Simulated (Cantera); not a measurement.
## Stirred combustor or abatement burner

A perfectly stirred reactor is fed with C2H6 : O2 : N2 = 1 : 1.8 : 12.4 (molar parts), equivalence ratio 1.9, at 1.00 atm; it is adiabatic with a 723 K inlet, and is followed from long to short residence time, starting on the burning branch (τ in s: 0.047, 0.022, 0.01, 0.0049, 0.0023, 0.0011, 0.0005, 0.00023, 0.00011, 5.2e-05, 2.4e-05, 1.1e-05).

Model: GRI-Mech 3.0 (53 species, 325 reactions), integrated in Cantera.

```tsv
τ (s)	T (K)	x C2H6	x O2	x N2O	x H2	x H	x O
0.047	1635	9.26e-5	0.00178	1.16e-9	0.0602	0.000140	4.59e-7
0.022	1622	0.000161	0.00282	1.79e-9	0.0592	0.000181	9.37e-7
0.010	1600	0.000304	0.00477	2.92e-9	0.0582	0.000222	1.97e-6
0.0049	1563	0.000621	0.00832	5.03e-9	0.0573	0.000238	3.80e-6
0.0023	1427	0.00277	0.0231	1.26e-8	0.0537	0.000133	6.40e-6
0.0011	723	0.0658	0.118	<1e-12	<1e-12	<1e-12	<1e-12
0.00050	723	0.0658	0.118	<1e-12	<1e-12	<1e-12	<1e-12
0.00023	723	0.0658	0.118	<1e-12	<1e-12	<1e-12	<1e-12
0.00011	723	0.0658	0.118	<1e-12	<1e-12	<1e-12	<1e-12
5.2e-5	723	0.0658	0.118	<1e-12	<1e-12	<1e-12	<1e-12
2.4e-5	723	0.0658	0.118	<1e-12	<1e-12	<1e-12	<1e-12
1.1e-5	723	0.0658	0.118	<1e-12	<1e-12	<1e-12	<1e-12
```
x: mole fraction; the columns are a selection and need not sum to one.
